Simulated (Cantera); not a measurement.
## Gas-phase reforming

An isothermal, constant-pressure homogeneous reactor starts with 72.5 % CH₄, 27.5 % CO₂, at 1875 K and 203 Torr.

Detailed kinetics in Cantera: GRI-Mech 3.0 (53 species, 325 reactions). GRI-Mech 3.0 stops at C3 and has no aromatics, soot or wall deposition, so with more carbon than oxygen in the feed, carbon stays in small species such as C2H2 where larger ones or solid carbon would form.

```csv
t (s),x CH₄,x CO₂,x C₂H₂,x OH,x C₂H,x CH₂O,x H₂O₂
0.000200,0.646,0.266,0.00305,8.29e-7,7.80e-8,0.000105,<1e-12
0.000486,0.455,0.234,0.0423,2.45e-6,7.87e-7,8.76e-5,<1e-12
0.00118,0.264,0.183,0.118,4.25e-6,1.85e-6,3.63e-5,<1e-12
0.00287,0.135,0.125,0.163,7.56e-6,2.66e-6,1.53e-5,<1e-12
0.00697,0.0563,0.0557,0.185,1.34e-5,3.45e-6,5.58e-6,2.37e-12
0.0169,0.0229,0.0143,0.186,1.71e-5,4.00e-6,2.03e-6,3.79e-12
0.0412,0.0150,0.00881,0.168,1.32e-5,3.64e-6,9.58e-7,2.23e-12
0.100,0.0111,0.00552,0.144,7.24e-6,2.96e-6,3.71e-7,<1e-12
0.243,0.00678,0.00212,0.122,2.51e-6,2.42e-6,8.76e-8,<1e-12
0.590,0.00300,0.000291,0.113,3.30e-7,2.18e-6,2.24e-8,<1e-12
1.43,0.00150,3.18e-6,0.111,3.59e-9,2.15e-6,1.87e-8,<1e-12
3.49,0.00145,4.10e-8,0.111,4.72e-11,2.15e-6,1.87e-8,<1e-12
8.47,0.00145,4.09e-8,0.111,4.72e-11,2.15e-6,1.87e-8,<1e-12
20.6,0.00145,4.09e-8,0.111,4.72e-11,2.15e-6,1.87e-8,<1e-12
50.0,0.00145,4.09e-8,0.111,4.72e-11,2.15e-6,1.87e-8,<1e-12
```
x: mole fraction; the columns are a selection and need not sum to one.

Equilibrium at this temperature and pressure: CH₄ 0.00145, CO₂ 4.10e-8, C₂H₂ 0.111, OH 4.72e-11, C₂H 2.15e-6, CH₂O 1.87e-8, H₂O₂ <1e-12 (gas phase only).
